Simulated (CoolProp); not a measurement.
50 sccm (0 °C, 1 atm) of nitrogen bubbles through liquid acetone at 281.9 K and leaves saturated at a total pressure of 0.0374 MPa (ideal gas phase). Each further row changes one setting.

The numbers come from the reference Helmholtz-energy equation of state, Lemmon 2006 in CoolProp. It is a short technical equation, of lower accuracy than the large ones.

| case | vapour pressure (kPa) | mole fraction of vapour | delivery (mg/min) | delivery (sccm) | change of delivery for a bath 1 K warmer (%) |
|---|---|---|---|---|---|
| as stated | 14.5 | 0.389 | 82.4 | 31.8 | 8.5 |
| bath temperature 286.9 K | 18.5 | 0.495 | 127 | 48.9 | 10.0 |
| total pressure 0.0748 MPa | 14.5 | 0.194 | 31.3 | 12.1 | 6.3 |
